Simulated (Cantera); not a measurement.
What does this Cantera script print?

```python
import numpy as np
import cantera as ct

gas_names = [...]  # 113 gases of nasa_gas.yaml made of C, F, H, Si
cond_names = """
    C(gr) C6H6(L) C7H8(L) C8H18(L),n-octa Si(cr) Si(L) SiC(b)
""".split()


# ... load() reads the species with a 1 bar reference pressure and builds the phases ...
atoms = {
    'SiF4': {'Si': 1, 'F': 4},
    'CH4': {'C': 1, 'H': 4},
    'H2': {'H': 2},
}
top_T = {'C(gr)': 4500, 'SiC(b)': 3050}  # K; cautious upper limits of use, not melting points


# ... equilibrate(T, P, feed) seeds the gas with the atoms and calls Mixture.equilibrate('TP', solver="gibbs", rtol=1e-10, max_steps=50000) ...
results = []
P = 13332.2  # Pa
for T in [1473, 1573, 1673, 1773, 1873, 1973, 2073, 2173, 2273, 2373]:
    for m in [0.1, 0.15, 0.21, 0.29, 0.41, 0.58, 0.82, 1.2, 1.6, 2.3]:
        feed = {'SiF4': 1, 'CH4': m, 'H2': 24}  # mol
        mix = equilibrate(T, P, feed)
        results.append((T, P, feed, dict(zip(mix.species_names, mix.species_moles))))

for T, P, feed, n in results:
    print(f"{T:7g} {feed['CH4']:10.4g}  " + (" + ".join(c for c in cond_names if n.get(c, 0) > 1e-12) or "gas only"))
```

Output:

```
   1473        0.1  C(gr) + SiC(b)
   1473       0.15  C(gr) + SiC(b)
   1473       0.21  C(gr) + SiC(b)
   1473       0.29  C(gr) + SiC(b)
   1473       0.41  C(gr) + SiC(b)
   1473       0.58  C(gr) + SiC(b)
   1473       0.82  C(gr) + SiC(b)
   1473        1.2  C(gr) + SiC(b)
   1473        1.6  C(gr) + SiC(b)
   1473        2.3  C(gr) + SiC(b)
   1573        0.1  C(gr) + SiC(b)
   1573       0.15  C(gr) + SiC(b)
   1573       0.21  C(gr) + SiC(b)
   1573       0.29  C(gr) + SiC(b)
   1573       0.41  C(gr) + SiC(b)
   1573       0.58  C(gr) + SiC(b)
   1573       0.82  C(gr) + SiC(b)
   1573        1.2  C(gr) + SiC(b)
   1573        1.6  C(gr) + SiC(b)
   1573        2.3  C(gr) + SiC(b)
   1673        0.1  C(gr) + SiC(b)
   1673       0.15  C(gr) + SiC(b)
   1673       0.21  C(gr) + SiC(b)
   1673       0.29  C(gr) + SiC(b)
   1673       0.41  C(gr) + SiC(b)
   1673       0.58  C(gr) + SiC(b)
   1673       0.82  C(gr) + SiC(b)
   1673        1.2  C(gr) + SiC(b)
   1673        1.6  C(gr) + SiC(b)
   1673        2.3  C(gr) + SiC(b)
   1773        0.1  C(gr) + SiC(b)
   1773       0.15  C(gr) + SiC(b)
   1773       0.21  C(gr) + SiC(b)
   1773       0.29  C(gr) + SiC(b)
   1773       0.41  C(gr) + SiC(b)
   1773       0.58  C(gr) + SiC(b)
   1773       0.82  C(gr) + SiC(b)
   1773        1.2  C(gr) + SiC(b)
   1773        1.6  C(gr) + SiC(b)
   1773        2.3  C(gr) + SiC(b)
   1873        0.1  C(gr) + SiC(b)
   1873       0.15  C(gr) + SiC(b)
   1873       0.21  C(gr) + SiC(b)
   1873       0.29  C(gr) + SiC(b)
   1873       0.41  C(gr) + SiC(b)
   1873       0.58  C(gr) + SiC(b)
   1873       0.82  C(gr) + SiC(b)
   1873        1.2  C(gr) + SiC(b)
   1873        1.6  C(gr) + SiC(b)
   1873        2.3  C(gr) + SiC(b)
   1973        0.1  C(gr) + SiC(b)
   1973       0.15  C(gr) + SiC(b)
   1973       0.21  C(gr) + SiC(b)
   1973       0.29  C(gr) + SiC(b)
   1973       0.41  C(gr) + SiC(b)
   1973       0.58  C(gr) + SiC(b)
   1973       0.82  C(gr) + SiC(b)
   1973        1.2  C(gr) + SiC(b)
   1973        1.6  C(gr) + SiC(b)
   1973        2.3  C(gr) + SiC(b)
   2073        0.1  SiC(b)
   2073       0.15  C(gr) + SiC(b)
   2073       0.21  C(gr) + SiC(b)
   2073       0.29  C(gr) + SiC(b)
   2073       0.41  C(gr) + SiC(b)
   2073       0.58  C(gr) + SiC(b)
   2073       0.82  C(gr) + SiC(b)
   2073        1.2  C(gr) + SiC(b)
   2073        1.6  C(gr) + SiC(b)
   2073        2.3  C(gr) + SiC(b)
   2173        0.1  SiC(b)
   2173       0.15  C(gr) + SiC(b)
   2173       0.21  C(gr) + SiC(b)
   2173       0.29  C(gr) + SiC(b)
   2173       0.41  C(gr) + SiC(b)
   2173       0.58  C(gr) + SiC(b)
   2173       0.82  C(gr) + SiC(b)
   2173        1.2  C(gr) + SiC(b)
   2173        1.6  C(gr) + SiC(b)
   2173        2.3  C(gr) + SiC(b)
   2273        0.1  gas only
   2273       0.15  gas only
   2273       0.21  C(gr)
   2273       0.29  C(gr)
   2273       0.41  C(gr)
   2273       0.58  C(gr) + SiC(b)
   2273       0.82  C(gr) + SiC(b)
   2273        1.2  C(gr) + SiC(b)
   2273        1.6  C(gr) + SiC(b)
   2273        2.3  C(gr) + SiC(b)
   2373        0.1  gas only
   2373       0.15  gas only
   2373       0.21  gas only
   2373       0.29  gas only
   2373       0.41  C(gr)
   2373       0.58  C(gr)
   2373       0.82  C(gr)
   2373        1.2  C(gr)
   2373        1.6  C(gr)
   2373        2.3  C(gr)
```

Method: chemical equilibrium by Gibbs-energy minimisation in Cantera with the NASA 1993 tables (ideal gas, pure condensed phases). The tables' values for SiF2, SiF3 are old estimates.
